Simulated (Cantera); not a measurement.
Cantera with NASA thermochemical tables; ideal gases at 1 bar, condensed phases pure. Values are per mole of reaction as written; species without (g) are pure solids or liquids, kept so even where they would boil at 1 bar. NbO: taken at fixed stoichiometry.

**Question.** Between 300 and 1648 K, where is each reaction favourable under standard conditions?
- 5 NbO + 2 NH3(g) → 2 NO(g) + 3 H2O(g) + 5 Nb

**Answer.** 
- 5 NbO + 2 NH3(g) → 2 NO(g) + 3 H2O(g) + 5 Nb: ΔG° is 1481 kJ at 300 K and 762 kJ at 1648 K; it stays positive (K < 1). ΔH° is 1602 kJ and ΔS° 510 J/K at 1648 K.
